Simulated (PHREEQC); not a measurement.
PHREEQC input (Pitzer model, pitzer.dat):

```
SOLUTION 1
  temp 20
  units mol/kgw
  pH 7 charge
  Cl 3
  S(6) 0.89
  Mg 0.89
END
```

Output (species under 1e-12 mol/kgw left out):

```
Initial solution 1.

-----------------------------Solution composition------------------------------

	Elements           Molality       Moles

	Cl                3.000e+00   3.000e+00
	Mg                8.900e-01   8.900e-01
	S(6)              8.900e-01   8.900e-01

----------------------------Description of solution----------------------------

                                       pH  =  -1.088      Charge balance
                                       pe  =   4.000
    Specific Conductance (µS/cm,  20°C)  = 356067
                        Density (g/cm³)  =   1.12773
                               Volume (L)  =   1.07873
                        Activity of water  =   0.820
                 Ionic strength (mol/kgw)  =   5.202e+00
                       Mass of water (kg)  =   1.000e+00
                 Total alkalinity (eq/kg)  =  -3.000e+00
                       Temperature (°C)  =  20.00
                  Electrical balance (eq)  =   7.415e-10
 Percent error, 100*(Cat-|An|)/(Cat+|An|)  =   0.00
                               Iterations  =  23
                         Gamma iterations  =   6
                      Osmotic coefficient  =   1.55241
                         Density of water  =   0.99820
                                  Total H  = 1.140124e+02
                                  Total O  = 5.906622e+01

----------------------------Distribution of species----------------------------

                                                    MacInnes  MacInnes
                                MacInnes       Log       Log       Log    mole V
   Species          Molality    Activity  Molality  Activity     Gamma  cm³/mol

   H+              2.321e+00   1.225e+01     0.366     1.088     0.722      0.00
   H2O             5.551e+01   8.199e-01     1.744    -0.086     0.000     18.05
Cl            3.000e+00
   Cl-             3.000e+00   1.766e+00     0.477     0.247    -0.230     19.82
Mg            8.900e-01
   Mg+2            8.900e-01   5.483e+00    -0.051     0.739     0.790    -18.04
S(6)          8.900e-01
   HSO4-           6.788e-01   6.294e-01    -0.168    -0.201    -0.033     41.57
   SO4-2           2.112e-01   6.190e-04    -0.675    -3.208    -2.533     25.08

------------------------------Saturation indices-------------------------------

  Phase               SI** log IAP   log K(293 K,   1 atm)

  Bischofite       -3.94      0.72    4.65  MgCl2:6H2O
  Brucite         -19.00    -29.94  -10.94  Mg(OH)2
  Epsomite         -1.19     -3.07   -1.89  MgSO4:7H2O
  H2O(g)           -1.72     -0.09    1.63  H2O
  Hexahydrite      -1.43     -2.99   -1.55  MgSO4:6H2O
  Kieserite        -2.37     -2.56   -0.18  MgSO4:H2O
  Leonhardite      -1.93     -2.81   -0.89  MgSO4:4H2O
  MgCl2_2H2O      -13.92      1.06   14.98  MgCl2:2H2O
  MgCl2_4H2O       -6.19      0.89    7.08  MgCl2:4H2O
  Pentahydrite     -1.62     -2.90   -1.28  MgSO4:5H2O

**For a gas, SI = log10(fugacity). Fugacity = pressure * phi / 1 atm.
  For ideal gases, phi = 1.
```

No solid was allowed to form. Species that the database lacks are ignored. In brines, pH and single-ion activities rest on the MacInnes convention. Rows of some solids may be left out of the saturation table. The pe isn't typed and stays at its default of 4, so the indices of metals, sulfur and redox gases mean little.
